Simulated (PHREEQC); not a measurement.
0.033 g of hydrous ferric oxide (600 m²/g; 0.2 weak and 0.005 strong sites per Fe, Dzombak-Morel constants, diffuse double layer) in 1 kg of water with 0.01 mol/kgw of an inert sodium salt and 0.011 mmol/kgw NaAsO2, at 25 °C; the pH is set by adding NaOH or the inert anion's acid. No oxygen is let in. The system is closed to CO2. No solid was allowed to form.

Base run: PHREEQC, ion-association model, wateq4f.dat. Each further column changes one thing. The table gives As sorbed (%).

```tsv
pH	base	background salt from 0.01 to 0.001 mol/kgw	oxide from 0.033 to 0.17 g/kgw
3	64.9	82.4	91.9
3.67	82.1	89.7	96.6
4.33	88.5	91.6	97.9
5	91.1	92.3	98.4
5.67	92.1	92.6	98.6
6.33	92.5	92.6	98.6
7	92.6	92.6	98.6
7.67	92.4	92.4	98.6
8.33	91.6	91.6	98.4
9	87.7	88.0	97.6
9.67	73.3	74.5	93.9
10.33	42.3	44.7	79.8
11	13.4	15.3	44.6
```

The oxide is taken as insoluble; below pH 4 it would dissolve.
